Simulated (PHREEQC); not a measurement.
Part of a PHREEQC output (ion-association model, phreeqc.dat) (species under 1e-09 mol/kgw left out):

```
Initial solution 1.

-----------------------------Solution composition------------------------------

	Elements           Molality       Moles

	Ca                4.400e-03   4.400e-03
	Cl                8.950e-03   8.950e-03
	Na                2.350e-03   2.350e-03
	P                 1.100e-03   1.100e-03

----------------------------Description of solution----------------------------

                                       pH  =   7.737      Charge balance
                                       pe  =   4.000
    Specific Conductance (µS/cm,  40°C)  = 1584
                        Density (g/cm³)  =   0.99276
                               Volume (L)  =   1.00795
                        Activity of water  =   1.000
                 Ionic strength (mol/kgw)  =   1.430e-02
                       Mass of water (kg)  =   1.000e+00
                 Total alkalinity (eq/kg)  =   1.100e-03
                       Temperature (°C)  =  40.00
                  Electrical balance (eq)  =  -7.476e-12
 Percent error, 100*(Cat-|An|)/(Cat+|An|)  =  -0.00
                               Iterations  =  11
                                  Total H  = 1.110135e+02
                                  Total O  = 5.551062e+01

----------------------------Distribution of species----------------------------

                                               Log       Log       Log    mole V
   Species          Molality    Activity  Molality  Activity     Gamma  cm³/mol

   OH-             1.814e-06   1.598e-06    -5.741    -5.796    -0.055     -3.68
   H+              2.037e-08   1.831e-08    -7.691    -7.737    -0.046      0.00
   H2O             5.551e+01   9.997e-01     1.744    -0.000     0.000     18.16
Ca            4.400e-03
   Ca+2            3.834e-03   2.381e-03    -2.416    -2.623    -0.207    -17.81
   CaHPO4          4.697e-04   4.712e-04    -3.328    -3.327     0.001     (0)
   CaPO4-          8.974e-05   7.968e-05    -4.047    -4.099    -0.052     (0)
   CaH2PO4+        6.798e-06   6.036e-06    -5.168    -5.219    -0.052     (0)
   CaOH+           2.441e-08   2.157e-08    -7.612    -7.666    -0.054     (0)
Cl            8.950e-03
   Cl-             8.950e-03   7.893e-03    -2.048    -2.103    -0.055     18.38
Na            2.350e-03
   Na+             2.349e-03   2.080e-03    -2.629    -2.682    -0.053     -0.71
   NaHPO4-         1.263e-06   1.121e-06    -5.899    -5.950    -0.052     34.33
P             1.100e-03
   CaHPO4          4.697e-04   4.712e-04    -3.328    -3.327     0.001     (0)
   HPO4-2          4.477e-04   2.765e-04    -3.349    -3.558    -0.209      6.43
   CaPO4-          8.974e-05   7.968e-05    -4.047    -4.099    -0.052     (0)
   H2PO4-          8.479e-05   7.528e-05    -4.072    -4.123    -0.052     32.94
   CaH2PO4+        6.798e-06   6.036e-06    -5.168    -5.219    -0.052     (0)
   NaHPO4-         1.263e-06   1.121e-06    -5.899    -5.950    -0.052     34.33
   PO4-3           2.779e-08   9.054e-09    -7.556    -8.043    -0.487    -23.94

------------------------------Saturation indices-------------------------------

  Phase               SI** log IAP   log K(313 K,   1 atm)

  H2(g)           -23.56    -26.69   -3.13  H2
  H2O(g)           -1.14     -0.00    1.14  H2O
  Halite           -6.37     -4.78    1.58  NaCl
  Hydroxyapatite   11.85      7.16   -4.69  Ca5(PO4)3OH
  O2(g)           -31.41    -34.40   -2.98  O2

**For a gas, SI = log10(fugacity). Fugacity = pressure * phi / 1 atm.
  For ideal gases, phi = 1.
```

Task: What share of the Ca does its main species hold, and what mean charge does dissolved Ca carry?

Result: Ca+2 holds 87 % of the Ca; over all its species the charge per Ca is 1.72.

This is a speciation only: nothing precipitates in the calculation. The solution is supersaturated, for example in Hydroxyapatite, so a real one may precipitate; this is no full list. Constants without temperature data keep their 25 °C values here. Rows of some solids may be left out of the saturation table. The pe isn't typed and stays at its default of 4, so the indices of metals, sulfur and redox gases mean little. Solids whose constants lack an enthalpy keep their 25 °C log K in the table.
